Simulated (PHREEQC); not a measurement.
# Alkaline etch or developer: speciation

Make-up at 25 °C and 500 atm: 0.042 mol/kgw NaOH, 0.00094 mol/kgw K2SiO3 and 0.039 mol/kgw (CH3)4NCl. Closed to the air; pH follows from the charge balance.

Computed with PHREEQC (ion-association model, phreeqc.dat).

Task: Give the saturation index SI = log(IAP/K) of Sylvite (KCl), Chalcedony (SiO2), Halite (NaCl), Quartz (SiO2), before anything precipitates. Which could form?

Result: Sylvite -5.32; Chalcedony -2.53; Halite -4.63; Quartz -2.09. All of them are undersaturated. (pH 12.34.)

Under pressure, the constants of complexes without a molar volume in the database are unreliable. (CH3)4N+ isn't in the database: it is added as a free cation with an ion size of 4 Å.
